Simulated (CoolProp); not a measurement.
The fluid at 218.56 K and 0.0598 MPa expands adiabatically to 0.00765 MPa with isentropic efficiency 0.7. The same conditions are run with several fluids, on thermodynamics alone (safety and materials aside).

Model: reference Helmholtz-energy equation of state of each fluid (propylene: Lemmon 2013; CHF3 (R23): Penoncello 2003; ethane: Bücker 2006; CH3F (R41): Lemmon 2006; normal hydrogen: Leachman 2009), in CoolProp.

Task: Rank propylene, CHF3 (R23), ethane, CH3F (R41), normal hydrogen by work (kJ/kg), highest first.

Result: normal hydrogen (956), ethane (70.8), CH3F (R41) (61.2), propylene (53.6), CHF3 (R23) (30.4)

```json
[
 {"fluid": "propylene", "final temperature (K)": "181.3", "final phase": "two-phase, vapour fraction 0.976", "final density (kg/m³)": "0.220"},
 {"fluid": "CHF3 (R23)", "final temperature (K)": "164.7", "final phase": "gas", "final density (kg/m³)": "0.393"},
 {"fluid": "ethane", "final temperature (K)": "166.5", "final phase": "gas", "final density (kg/m³)": "0.167"},
 {"fluid": "CH3F (R41)", "final temperature (K)": "157.8", "final phase": "two-phase, vapour fraction 0.996", "final density (kg/m³)": "0.201"},
 {"fluid": "normal hydrogen", "final temperature (K)": "146.2", "final phase": "gas", "final density (kg/m³)": "0.0127"}
]
```
